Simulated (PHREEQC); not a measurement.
Part of a PHREEQC output (ion-association model, wateq4f.dat) (species under 1e-09 mol/kgw left out):

```
Initial solution 1.

-----------------------------Solution composition------------------------------

	Elements           Molality       Moles

	Cl                4.733e-02   4.733e-02
	Mn(2)             1.400e-01   1.400e-01
	Na                3.300e-04   3.300e-04
	S(6)              1.400e-01   1.400e-01

----------------------------Description of solution----------------------------

                                       pH  =   1.839      Charge balance
                                       pe  =   4.000
                        Activity of water  =   0.995
                 Ionic strength (mol/kgw)  =   3.274e-01
                       Mass of water (kg)  =   1.000e+00
                 Total alkalinity (eq/kg)  =  -4.700e-02
                       Temperature (°C)  =  25.00
                  Electrical balance (eq)  =  -2.165e-15
 Percent error, 100*(Cat-|An|)/(Cat+|An|)  =  -0.00
                               Iterations  =   9
                                  Total H  = 1.110594e+02
                                  Total O  = 5.606622e+01

----------------------------Distribution of species----------------------------

                                               Log       Log       Log    mole V
   Species          Molality    Activity  Molality  Activity     Gamma  cm³/mol

   H+              1.859e-02   1.448e-02    -1.731    -1.839    -0.108      0.00
   H2O             5.551e+01   9.951e-01     1.744    -0.002     0.000     18.07
Cl            4.733e-02
   Cl-             4.335e-02   2.923e-02    -1.363    -1.534    -0.171     (0)
   MnCl+           3.916e-03   2.770e-03    -2.407    -2.558    -0.150     (0)
   MnCl2           3.277e-05   3.534e-05    -4.484    -4.452     0.033     (0)
   MnCl3-          4.023e-07   2.845e-07    -6.395    -6.546    -0.150     (0)
Mn(2)         1.400e-01
   Mn+2            8.226e-02   2.326e-02    -1.085    -1.633    -0.549     (0)
   MnSO4           5.379e-02   5.800e-02    -1.269    -1.237     0.033     (0)
   MnCl+           3.916e-03   2.770e-03    -2.407    -2.558    -0.150     (0)
   MnCl2           3.277e-05   3.534e-05    -4.484    -4.452     0.033     (0)
   MnCl3-          4.023e-07   2.845e-07    -6.395    -6.546    -0.150     (0)
Na            3.300e-04
   Na+             3.082e-04   2.222e-04    -3.511    -3.653    -0.142     (0)
   NaSO4-          2.180e-05   1.562e-05    -4.661    -4.806    -0.145     (0)
S(6)          1.400e-01
   SO4-2           5.777e-02   1.402e-02    -1.238    -1.853    -0.615     (0)
   MnSO4           5.379e-02   5.800e-02    -1.269    -1.237     0.033     (0)
   HSO4-           2.841e-02   1.974e-02    -1.546    -1.705    -0.158     (0)
   NaSO4-          2.180e-05   1.562e-05    -4.661    -4.806    -0.145     (0)

------------------------------Saturation indices-------------------------------

  Phase               SI** log IAP   log K(298 K,   1 atm)

  Birnessite      -29.88     13.72   43.60  MnO2
  H2(g)           -11.68    -14.83   -3.15  H2
  H2O(g)           -1.51     -0.00    1.51  H2O
  Halite           -6.77     -5.19    1.58  NaCl
  Hausmannite     -43.23     17.80   61.03  Mn3O4
  Manganite       -17.46      7.88   25.34  MnOOH
  Mirabilite       -8.07     -9.18   -1.11  Na2SO4:10H2O
  MnCl2:4H2O       -7.42     -4.71    2.71  MnCl2:4H2O
  MnSO4            -6.16     -3.49    2.67  MnSO4
  Nsutite         -28.84     13.72   42.56  MnO2
  O2(g)           -59.84    -62.73   -2.89  O2
  Pyrochroite     -13.16      2.04   15.20  Mn(OH)2
  Pyrolusite      -27.66     13.72   41.38  MnO2
  Thenardite       -8.98     -9.16   -0.18  Na2SO4

**For a gas, SI = log10(fugacity). Fugacity = pressure * phi / 1 atm.
  For ideal gases, phi = 1.
```

Question: What share of the S does its main species hold, and what mean charge does dissolved S carry?

Answer: SO4-2 holds 41 % of the S; over all its species the charge per S is -1.03.

No solid was allowed to form. Complexes and solids missing from the database can't appear. Rows of some solids may be left out of the saturation table. The pe isn't typed and stays at its default of 4, so the indices of metals, sulfur and redox gases mean little.
